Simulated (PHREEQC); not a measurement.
Predominance of Mn at 25 °C: total Mn 4e-06 mol/kgw, in an inert sodium salt; pH is set by adding NaOH or an inert acid, and the ionic strength runs from 0.10 to 0.63 mol/kgw over the map. No CO2 enters from the air. The second axis is log10 of total C(4) in mol/kgw; Mn is present as Mn(2), closed to oxygen. The run lets Rhodochrosite, Pyrochroite precipitate or redissolve, and no other solid.  Each point names the form that holds most of the Mn.

All values are PHREEQC results (ion-association model, wateq4f.dat), not measurements.

### Question
At log total C(4) = -2.5, how does the predominant form change with pH (grid from 4 to 13, step 0.75)?

### Answer
Mn+2 at pH 4 to 7.75; Rhodochrosite (solid) at pH 8.5 to 11.5; Pyrochroite (solid) at pH 12.25 to 13.

### Question
At log total C(4) = -7, how does the predominant form change with pH (grid from 4 to 13, step 0.75)?

### Answer
Mn+2 at pH 4 to 10; Pyrochroite (solid) at pH 10.75 to 13.

Phases and species missing from the database can't appear, and slow reactions may keep a real system off this map.
